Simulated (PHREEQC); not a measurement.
**Nickel, zinc or cadmium bath**

Dissolve 0.0027 mol/kgw ZnCl2, 0.00058 mol/kgw NaOH and 0.13 mol/kgw NiCl2 at 85 °C. Closed to the air; pH follows from the charge balance.

Model: ion-association model, wateq4f.dat, run in PHREEQC.

Task: Give the saturation index SI = log(IAP/K) of Zincite(c) (ZnO), Halite (NaCl), before anything precipitates. Which could form?

Result: Zincite(c) +0.89; Halite -5.91. Supersaturated: Zincite(c). (pH 6.48.)

At this temperature some constants are extrapolated from 25 °C, and those without enthalpy data are left unchanged.
